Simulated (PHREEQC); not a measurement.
**Alkaline etch or developer (model solution)**

Make-up at 25 °C: 0.0016 mol/kgw NH3, 0.0034 mol/kgw Na2SiO3 and 0.005 mol/kgw (CH3)4NCl. Closed to the air; pH follows from the charge balance.

The numbers come from PHREEQC with the ion-association model, phreeqc.dat.

Task: Give the saturation index SI = log(IAP/K) of Quartz (SiO2), Chalcedony (SiO2), before anything precipitates. Which could form?

Result: Quartz -0.20; Chalcedony -0.63. All of them are undersaturated. (pH 11.47.)

(CH3)4N+ isn't in the database: it is added as a free cation with an ion size of 4 Å.
